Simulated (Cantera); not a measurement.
Predominance diagram of Fe at 477 °C against the partial pressures of O₂ and SO₂ (log10, bar). Standard-state values (1 bar) from the NASA 1993 polynomials, evaluated with Cantera. Candidates: Fe(α), FeO(s), FeS(s), FeSO₄(s), FeS₂(s), Fe₂O₃(s), Fe₂(SO₄)₃(s), Fe₃O₄(s). Only these pure phases compete in this equilibrium. FeO, FeS: taken at fixed stoichiometry.

Which phase is stable at these pairs, and which metal-bearing vapour leads over it? (-12.7, -12); (-6.4, -6); (-9.5, -20); (-4.8, -22); (-3.2, -14); (-4.8, -8); (-4.8, -26)


| log p(O₂) | log p(SO₂) | phase | chief vapour | log p (bar) |
|---|---|---|---|---|
| -12.7 | -12 | Fe₂O₃(s) | FeO | -30.4 |
| -6.4 | -6 | Fe₂O₃(s) | FeO | -31.9 |
| -9.5 | -20 | Fe₂O₃(s) | FeO | -31.2 |
| -4.8 | -22 | Fe₂O₃(s) | FeO | -32.3 |
| -3.2 | -14 | Fe₂O₃(s) | FeO | -32.7 |
| -4.8 | -8 | Fe₂O₃(s) | FeO | -32.3 |
| -4.8 | -26 | Fe₂O₃(s) | FeO | -32.3 |
